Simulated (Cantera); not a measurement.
A perfectly stirred reactor is fed with C₂H₆ : O₂ : N₂ = 1 : 6.86 : 29.5 (molar parts), equivalence ratio 0.51, at 3750 Torr; it is adiabatic with a 800 K inlet, and is followed from long to short residence time, starting on the burning branch (τ in s: 0.034, 0.017, 0.0081, 0.0039, 0.0019, 0.00091, 0.00044, 0.00021, 0.0001, 5e-05).

Cantera simulation using GRI-Mech 3.0 (53 species, 325 reactions); the numbers are that mechanism's predictions, not measurements.

### Question
What does this change do: O2 6.86 to 5.3 parts?

### Answer
| quantity | before | after |
|---|---|---|
| blow-out, bracketed by the residence times tried | burning at 0.100 ms, out at 50.0 µs | burning at 0.100 ms, out at 50.0 µs |
| x(C₂H₆) at τ = 34.0 ms | 1.09e-6 | 9.29e-7 |
| x(O₂) at τ = 34.0 ms | 0.0887 | 0.0495 |
| x(H) at τ = 34.0 ms | 3.59e-6 | 7.19e-6 |
| x(CH₂) at τ = 34.0 ms | 8.65e-9 | 1.82e-8 |
| x(O) at τ = 34.0 ms | 6.53e-5 | 7.17e-5 |
| x(C₂H₆) at τ = 0.910 ms | 1.44e-5 | 1.28e-5 |
| x(O₂) at τ = 0.910 ms | 0.0895 | 0.0507 |
| x(H) at τ = 0.910 ms | 8.48e-5 | 0.000162 |
| x(CH₂) at τ = 0.910 ms | 2.25e-7 | 4.31e-7 |
| x(O) at τ = 0.910 ms | 0.000507 | 0.000544 |

### Question
What does this change do: inlet temperature 800 to 400 K?

### Answer
```tsv
quantity	before	after
blow-out, bracketed by the residence times tried	burning at 0.100 ms, out at 50.0 µs	burning at 1.90 ms, out at 0.910 ms
x(C₂H₆) at τ = 34.0 ms	1.09e-6	5.95e-6
x(O₂) at τ = 34.0 ms	0.0887	0.0890
x(H) at τ = 34.0 ms	3.59e-6	1.53e-6
x(CH₂) at τ = 34.0 ms	8.65e-9	3.40e-9
x(O) at τ = 34.0 ms	6.53e-5	2.05e-5
x(C₂H₆) at τ = 0.910 ms	1.44e-5	0.0268
x(O₂) at τ = 0.910 ms	0.0895	0.184
x(H) at τ = 0.910 ms	8.48e-5	<1e-12
x(CH₂) at τ = 0.910 ms	2.25e-7	<1e-12
x(O) at τ = 0.910 ms	0.000507	<1e-12
```
